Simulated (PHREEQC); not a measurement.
PHREEQC input (Pitzer model, pitzer.dat):

```
SOLUTION 1
  temp 25
  units mol/kgw
  pH 7 charge
  Cl 3.26
  Mg 0.92
  Ca 0.71
END
```

Output:

```
Initial solution 1.

-----------------------------Solution composition------------------------------

	Elements           Molality       Moles

	Ca                7.100e-01   7.100e-01
	Cl                3.260e+00   3.260e+00
	Mg                9.200e-01   9.200e-01

----------------------------Description of solution----------------------------

                                       pH  =   5.627      Charge balance
                                       pe  =   4.000
    Specific Conductance (µS/cm,  25°C)  = 115815
                        Density (g/cm³)  =   1.12083
                               Volume (L)  =   1.04066
                        Activity of water  =   0.891
                 Ionic strength (mol/kgw)  =   4.890e+00
                       Mass of water (kg)  =   1.000e+00
                 Total alkalinity (eq/kg)  =   7.271e-17
                       Temperature (°C)  =  25.00
                  Electrical balance (eq)  =  -5.136e-14
 Percent error, 100*(Cat-|An|)/(Cat+|An|)  =  -0.00
                               Iterations  =  11
                         Gamma iterations  =   5
                      Osmotic coefficient  =   1.30852
                         Density of water  =   0.99704
                                  Total H  = 1.110124e+02
                                  Total O  = 5.550622e+01

----------------------------Distribution of species----------------------------

                                                    MacInnes  MacInnes
                                MacInnes       Log       Log       Log    mole V
   Species          Molality    Activity  Molality  Activity     Gamma  cm³/mol

   H+              8.120e-07   2.361e-06    -6.090    -5.627     0.464      0.00
   OH-             6.396e-08   3.820e-09    -7.194    -8.418    -1.224      3.28
   H2O             5.551e+01   8.911e-01     1.744    -0.050     0.000     18.07
Ca            7.100e-01
   Ca+2            7.100e-01   6.677e-01    -0.149    -0.175    -0.027    -14.71
Cl            3.260e+00
   Cl-             3.260e+00   1.926e+00     0.513     0.285    -0.229     19.92
Mg            9.200e-01
   Mg+2            9.200e-01   1.198e+00    -0.036     0.078     0.115    -18.26
   MgOH+           7.480e-07   7.019e-07    -6.126    -6.154    -0.028     (0)

------------------------------Saturation indices-------------------------------

  Phase               SI** log IAP   log K(298 K,   1 atm)

  Bischofite       -4.25      0.35    4.59  MgCl2:6H2O
  Brucite          -5.88    -16.76  -10.88  Mg(OH)2
  H2O(g)           -1.55     -0.05    1.50  H2O
  MgCl2_2H2O      -14.01      0.55   14.56  MgCl2:2H2O
  MgCl2_4H2O       -6.53      0.45    6.98  MgCl2:4H2O
  Portlandite     -11.82    -17.01   -5.19  Ca(OH)2

**For a gas, SI = log10(fugacity). Fugacity = pressure * phi / 1 atm.
  For ideal gases, phi = 1.
```

This is a speciation only: nothing precipitates in the calculation. Complexes and solids missing from the database can't appear. Rows of some solids may be left out of the saturation table. The pe isn't typed and stays at its default of 4, so the indices of metals, sulfur and redox gases mean little.
